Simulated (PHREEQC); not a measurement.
# Arsenic or selenium liquor

Consider water at 25 °C with 0.38 mmol/kgw H2SeO4, 0.31 mmol/kgw NaHCO3 and 0.43 mmol/kgw FeCl3. Closed to the air; pH follows from the charge balance.

Model: ion-association model, wateq4f.dat, run in PHREEQC.

Task: Give the saturation index SI = log(IAP/K) of Hematite (Fe2O3), Goethite (FeOOH), Fe(OH)3(a) (Fe(OH)3), before anything precipitates. Which could form?

Result: Hematite +13.35; Goethite +5.67; Fe(OH)3(a) -0.22. Supersaturated: Hematite, Goethite. (pH 3.06.)
